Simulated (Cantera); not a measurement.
## Adiabatic ignition

An adiabatic, constant-volume homogeneous reactor starts with CH4 : O2 : N2 = 2.5 : 4.44 : 16.7 (molar parts), at 1425 K and 1.10 bar.

Cantera simulation using GRI-Mech 3.0 (53 species, 325 reactions); the numbers are that mechanism's predictions, not measurements.

```csv
t (s),T (K),P (bar),x CH4,x O2,x H2O2,x CH2CO,x NO
1.00e-6,1425,1.10,0.106,0.188,8.04e-11,<1e-12,<1e-12
3.59e-6,1425,1.10,0.106,0.188,9.61e-10,<1e-12,<1e-12
1.29e-5,1425,1.10,0.106,0.188,9.56e-9,<1e-12,<1e-12
4.64e-5,1425,1.10,0.106,0.188,5.99e-8,<1e-12,<1e-12
0.000167,1425,1.10,0.106,0.188,1.82e-7,3.49e-12,<1e-12
0.000599,1426,1.10,0.105,0.188,2.95e-7,9.57e-9,<1e-12
0.00215,1483,1.15,0.0957,0.181,6.30e-6,2.35e-5,9.43e-12
0.00774,2916,2.40,<1e-12,0.0121,3.92e-7,<1e-12,0.00947
0.0278,2916,2.40,<1e-12,0.0121,3.92e-7,<1e-12,0.00947
0.100,2916,2.40,<1e-12,0.0121,3.92e-7,<1e-12,0.00947
```
x: mole fraction; the columns are a selection and need not sum to one.

```yaml
time_of_steepest_temperature_rise: 2.42 ms
temperature at 0.100 s: 2916 K
equilibrium_temperature: 2916 K
x(CH4) at 0.100 s: <1e-12 (gas-phase equilibrium <1e-12)
x(O2) at 0.100 s: 0.0121 (gas-phase equilibrium 0.0121)
x(H2O2) at 0.100 s: 3.92e-7 (gas-phase equilibrium 3.92e-7)
```
